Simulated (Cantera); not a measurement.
Input: 1 mol C₂H₆, 0.046 mol O₂, 2.6 mol N₂, at 5700 Pa.

Equilibrium computed with Cantera from the NASA thermochemical tables; the gas is ideal and each condensed phase is pure. Candidate condensed phases: C, C₆H₆, C₇H₈, C₈H₁₈, H₂O; 169 gas species. Ions and electrons are included (thermal ionisation). Kinetics and transport are ignored.

Task: What share of the C ends up in condensed phases as a function of T (°C), at 1727, 2227, 2727, 3227, 3727, 4227, 4727?

Result: 
| T (°C) | C condensed (%) | as |
|---|---|---|
| 1727 | 93.0 | C(graphite) |
| 2227 | 82.2 | C(graphite) |
| 2727 | 50.4 | C(graphite) |
| 3227 | 0.0 | - |
| 3727 | 0.0 | - |
| 4227 | 0.0 | - |
| 4727 | 0.0 | - |
